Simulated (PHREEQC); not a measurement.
PHREEQC input (ion-association model, wateq4f.dat):

```
SOLUTION 1
  temp 25
  units mmol/kgw
  pH 7 charge
  As(5) 21
  Na 42
  Si 0.34
  K 0.68
END
```

Output:

```
Initial solution 1.

-----------------------------Solution composition------------------------------

	Elements           Molality       Moles

	As(5)             2.100e-02   2.100e-02
	K                 6.800e-04   6.800e-04
	Na                4.200e-02   4.200e-02
	Si                3.400e-04   3.400e-04

----------------------------Description of solution----------------------------

                                       pH  =   9.593      Charge balance
                                       pe  =   4.000
                        Activity of water  =   0.999
                 Ionic strength (mol/kgw)  =   6.469e-02
                       Mass of water (kg)  =   1.000e+00
                 Total alkalinity (eq/kg)  =   2.168e-02
                       Temperature (°C)  =  25.00
                  Electrical balance (eq)  =  -4.607e-17
 Percent error, 100*(Cat-|An|)/(Cat+|An|)  =  -0.00
                               Iterations  =   8
                                  Total H  = 1.110342e+02
                                  Total O  = 5.559163e+01

----------------------------Distribution of species----------------------------

                                               Log       Log       Log    mole V
   Species          Molality    Activity  Molality  Activity     Gamma  cm³/mol

   OH-             4.937e-05   3.919e-05    -4.306    -4.407    -0.100     (0)
   H+              3.026e-10   2.552e-10    -9.519    -9.593    -0.074      0.00
   H2O             5.551e+01   9.989e-01     1.744    -0.000     0.000     18.07
As(5)         2.100e-02
   HAsO4-2         2.043e-02   8.635e-03    -1.690    -2.064    -0.374     (0)
   AsO4-3          5.261e-04   7.576e-05    -3.279    -4.121    -0.842     (0)
   H2AsO4-         3.951e-05   3.185e-05    -4.403    -4.497    -0.094     (0)
   H3AsO4          1.598e-12   1.622e-12   -11.796   -11.790     0.006     (0)
H(0)          9.084e-31
   H2              4.542e-31   4.610e-31   -30.343   -30.336     0.006     (0)
K             6.800e-04
   K+              6.800e-04   5.409e-04    -3.167    -3.267    -0.099     (0)
Na            4.200e-02
   Na+             4.200e-02   3.395e-02    -1.377    -1.469    -0.092     (0)
O(0)          3.856e-32
   O2              1.928e-32   1.957e-32   -31.715   -31.708     0.006     (0)
Si            3.400e-04
   H4SiO4          1.961e-04   1.990e-04    -3.708    -3.701     0.006     (0)
   H3SiO4-         1.439e-04   1.150e-04    -3.842    -3.939    -0.097     (0)
   H2SiO4-2        6.983e-08   3.065e-08    -7.156    -7.514    -0.358     (0)

------------------------------Saturation indices-------------------------------

  Phase               SI** log IAP   log K(298 K,   1 atm)

  As2O5(cr)       -31.81    -23.58    8.23  As2O5
  Chalcedony       -0.15     -3.70   -3.55  SiO2
  Cristobalite     -0.11     -3.70   -3.59  SiO2
  H2(g)           -27.19    -30.34   -3.15  H2
  H2O(g)           -1.51     -0.00    1.51  H2O
  O2(g)           -28.82    -31.71   -2.89  O2
  Quartz            0.28     -3.70   -3.98  SiO2
  Silicagel        -0.68     -3.70   -3.02  SiO2
  SiO2(a)          -0.99     -3.70   -2.71  SiO2

**For a gas, SI = log10(fugacity). Fugacity = pressure * phi / 1 atm.
  For ideal gases, phi = 1.
```

This is a speciation only: nothing precipitates in the calculation. Saturation is exceeded, for instance for Quartz (slow to form); the values hold only as long as no solid forms. Rows of some solids may be left out of the saturation table. The pe isn't typed and stays at its default of 4, so the indices of metals, sulfur and redox gases mean little.
